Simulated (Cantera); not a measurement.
What does this Cantera script print?

```python
import numpy as np
import cantera as ct

gas_names = """
    C CF CF2 CF3 CF4 CH CHF3 CH2 CH2F2 CH3 CH3F CH4 C2 C2F2 C2F4 C2H C2HF C2H2,acetylene C2H2,vinylidene
    C2H3,vinyl C2H4 C2H5 C2H6 C3 C3H3,propargyl C3H4,allene C3H4,propyne C3H4,cyclo- C3H5,allyl
    C3H6,propylene C3H6,cyclo- C3H7,n-propyl C3H7,i-propyl C3H8 C4 C4H2 C4H4,1,3-cyclo- C4H6,butadiene
    C4H6,2-butyne C4H6,cyclo- C4H8,1-butene C4H8,cis2-buten C4H8,tr2-butene C4H8,isobutene C4H8,cyclo-
    C4H9,n-butyl C4H9,i-butyl C4H9,s-butyl C4H9,t-butyl C4H10,isobutane C4H10,n-butane C5 C5H6,1,3cyclo-
    C5H8,cyclo- C5H10,1-pentene C5H10,cyclo- C5H11,pentyl C5H11,t-pentyl C5H12,n-pentane C5H12,i-pentane
    CH3C(CH3)2CH3 C6H2 C6H5,phenyl C6H6 C6H10,cyclo- C6H12,1-hexene C6H12,cyclo- C6H13,n-hexyl
    C7H7,benzyl C7H8 C7H14,1-heptene C7H15,n-heptyl C7H16,n-heptane C8H8,styrene C8H10,ethylbenz
    C8H16,1-octene C8H17,n-octyl C8H18,isooctane C8H18,n-octane C9H19,n-nonyl C10H8,naphthale
    C10H21,n-decyl C12H9,o-bipheny C12H10,bipheny F F2 H HF H2 H2F2 H3F3 H4F4 H5F5 H6F6 H7F7
""".split()
cond_names = """
    C(gr) C6H6(L) C7H8(L) C8H18(L),n-octa
""".split()


def load(file, names, dense=False):
    # The tables refer to 1 bar. Condensed volumes are neglected.
    table = {s.name: s for s in ct.Species.list_from_file(file)}
    out = []
    for n in names:
        d = dict(table[n].input_data)
        d["thermo"] = dict(d["thermo"], **{"reference-pressure": 1e5})
        if dense:
            d["equation-of-state"] = {"model": "constant-volume", "density": "1e6 g/cm^3"}
        out.append(ct.Species.from_dict(d))
    return out


gas = ct.Solution(thermo="ideal-gas", species=load("nasa_gas.yaml", gas_names))
cond = {s.name: ct.Solution(thermo="fixed-stoichiometry", species=[s], name=s.name)
        for s in load("nasa_condensed.yaml", cond_names, dense=True)}
atoms = {
    'CH3F': {'C': 1, 'H': 3, 'F': 1},
    'H2': {'H': 2},
}
top_T = {'C(gr)': 4500}  # K; cautious upper limits of use, not melting points


def equilibrate(T, P, feed):
    n = {}
    for name, mol in feed.items():
        for a, k in atoms[name].items():
            n[a] = n.get(a, 0.0) + k * mol
    gas.TPX = T, P, n
    mass = sum(n.values()) * gas.mean_molecular_weight
    gas.equilibrate("TP")
    valid = [c for c in cond.values() if c.min_temp <= T <= top_T.get(c.name, c.max_temp)]
    mix = ct.Mixture([(gas, mass / gas.mean_molecular_weight)] + [(c, 0.0) for c in valid])
    mix.T, mix.P = T, P
    mix.equilibrate("TP", solver="vcs", rtol=1e-11, max_steps=5000)
    return mix


results = []
feed = {'CH3F': 1, 'H2': 4.1}  # mol
T = 2523.15  # K
for P in [1, 5.2, 27, 140, 720, 3700, 19000, 100000]:
    mix = equilibrate(T, P, feed)
    results.append((T, P, feed, dict(zip(mix.species_names, mix.species_moles))))
    x = sorted(zip(gas.X, gas.species_names), reverse=True)
    print(f"T = {T:g} K  P = {P:g} Pa  gas = {mix.phase_moles(0):.4g} mol")
    print("   x: " + "  ".join(f"{s} {v:.3e}" for v, s in x if v > 1e-06))
    print("   condensed (mol): " + ("  ".join(f"{mix.phase(i).name} {mix.phase_moles(i):.4g}"
          for i in range(1, mix.n_phases) if mix.phase_moles(i) > 1e-12) or "none"))
```

Output:

```
T = 2523.15 K  P = 1 Pa  gas = 11.71 mol
   x: H 8.654e-01  HF 7.097e-02  C3 2.101e-02  C 1.520e-02  F 1.407e-02  H2 9.683e-03  C2 2.918e-03  C2H 3.451e-04  CF 3.285e-04  C2H2,acetylene 5.122e-05  C5 3.067e-05  C4 9.525e-06  CH 5.419e-06
   condensed (mol): none
T = 2523.15 K  P = 5.2 Pa  gas = 10.93 mol
   x: H 8.403e-01  HF 8.795e-02  H2 4.747e-02  C3 1.366e-02  C 4.387e-03  F 3.453e-03  C2 1.264e-03  C2H 7.548e-04  C2H2,acetylene 5.657e-04  CF 1.210e-04  C5 4.492e-05  C4 9.294e-06  CH 7.897e-06  C4H2 2.786e-06
   condensed (mol): C(gr) 0.4436
T = 2523.15 K  P = 27 Pa  gas = 9.538 mol
   x: H 7.118e-01  H2 1.769e-01  HF 1.039e-01  C3 2.630e-03  C2H2,acetylene 2.107e-03  F 9.274e-04  C 8.449e-04  C2H 6.394e-04  C2 2.434e-04  CF 3.250e-05  C4H2 1.038e-05  C5 8.650e-06  CH 6.689e-06  C4 1.790e-06  C2H2,vinylidene 1.775e-06
   condensed (mol): C(gr) 0.8583
T = 2523.15 K  P = 140 Pa  gas = 7.983 mol
   x: H 4.696e-01  H2 3.992e-01  HF 1.249e-01  C2H2,acetylene 4.757e-03  C3 5.073e-04  C2H 4.218e-04  F 3.260e-04  C 1.629e-04  C2 4.694e-05  C4H2 2.343e-05  CF 1.142e-05  CH 4.413e-06  C2H2,vinylidene 4.006e-06  C5 1.668e-06  CH2 1.665e-06
   condensed (mol): C(gr) 0.9021
T = 2523.15 K  P = 720 Pa  gas = 6.986 mol
   x: H2 5.963e-01  H 2.531e-01  HF 1.430e-01  C2H2,acetylene 7.105e-03  C2H 2.273e-04  F 1.346e-04  C3 9.863e-05  C4H2 3.499e-05  C 3.168e-05  C2 9.128e-06  C2H2,vinylidene 5.984e-06  CF 4.718e-06  CH3 2.810e-06  CH2 2.487e-06  CH 2.378e-06
   condensed (mol): C(gr) 0.894
T = 2523.15 K  P = 3700 Pa  gas = 6.498 mol
   x: H2 7.151e-01  HF 1.538e-01  H 1.223e-01  C2H2,acetylene 8.521e-03  C2H 1.098e-04  F 5.834e-05  C4H2 4.197e-05  C3 1.919e-05  CH3 8.366e-06  C2H2,vinylidene 7.177e-06  C 6.165e-06  CH2 2.983e-06  CH4 2.735e-06  CF 2.044e-06  C2 1.776e-06  CH 1.149e-06
   condensed (mol): C(gr) 0.8861
T = 2523.15 K  P = 19000 Pa  gas = 6.276 mol
   x: H2 7.751e-01  HF 1.593e-01  H 5.617e-02  C2H2,acetylene 9.236e-03  C2H 5.046e-05  C4H2 4.549e-05  F 2.561e-05  CH3 2.139e-05  CH4 1.650e-05  C2H2,vinylidene 7.779e-06  C3 3.738e-06  CH2 3.233e-06  C 1.201e-06
   condensed (mol): C(gr) 0.8818
T = 2523.15 K  P = 100000 Pa  gas = 6.176 mol
   x: H2 8.034e-01  HF 1.619e-01  H 2.493e-02  C2H2,acetylene 9.572e-03  CH4 9.330e-05  CH3 5.178e-05  C4H2 4.714e-05  C2H 2.239e-05  F 1.114e-05  C2H2,vinylidene 8.063e-06  C2H4 5.152e-06  CH2 3.351e-06  C3H3,propargyl 1.704e-06  C2H3,vinyl 1.614e-06
   condensed (mol): C(gr) 0.8791
```

Equilibrium computed with Cantera from the NASA thermochemical tables; the gas is ideal and each condensed phase is pure.
